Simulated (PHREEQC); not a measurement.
# Arsenic or selenium liquor: speciation

A solution holds 0.018 mol Na2HAsO4, 0.3 mol H2SO4 and 0.007 mol CuSO4 per kg of water, at 25 °C. Closed to the air; pH follows from the charge balance.

Computed with PHREEQC (ion-association model, wateq4f.dat).

Each row changes one thing in this solution. Precipitation was switched off in this run.

| case | pH | ionic strength (mol/kgw) | HSO4- (mol/kgw) | SO4-2 (mol/kgw) | Na+ (mol/kgw) | H3AsO4 (mol/kgw) | SI of Chalcanthite (CuSO4:5H2O) | SI of Mirabilite (Na2SO4:10H2O) |
|---|---|---|---|---|---|---|---|---|
| as made | 0.64 | 0.382 | 0.268 | 0.0359 | 0.0346 | 0.0174 | -2.34 | -4.23 |
| temperature from 25 to 45 °C | 0.66 | 0.361 | 0.279 | 0.0249 | 0.0349 | 0.0175 | -2.56 | -5.28 |
| temperature from 25 to 40 °C | 0.65 | 0.366 | 0.277 | 0.0275 | 0.0348 | 0.0175 | -2.50 | -5.02 |
| temperature from 25 to 85 °C | 0.69 | 0.333 | 0.295 | 0.0102 | 0.0355 | 0.0176 | -3.06 | -7.17 |
| 0.2 mol/kgw (CH3)4NF added | 0.98 | 0.454 | 0.230 | 0.0711 | 0.0334 | 0.0168 | -2.19 | -4.02 |
| Na2HAsO4 from 0.018 to 0.036 mol/kgw | 0.69 | 0.390 | 0.262 | 0.0394 | 0.0689 | 0.0347 | -2.32 | -3.60 |
| diluted 10-fold with water | 1.50 | 0.0536 | 0.0192 | 0.0112 | 0.00351 | 0.00151 | -3.31 | -6.27 |
| 0.06 mol/kgw H3BO3 added | 0.64 | 0.382 | 0.268 | 0.0359 | 0.0346 | 0.0174 | -2.35 | -4.24 |

(CH3)4N+ isn't in the database: it is added as a free cation with an ion size of 4 Å. wateq4f.dat counts part of the HF as a dimer, H2F2, which phreeqc.dat doesn't know; its constant is uncertain. At this temperature some constants are extrapolated from 25 °C, and those without enthalpy data are left unchanged. The database has no arsenate complexes of Cu.
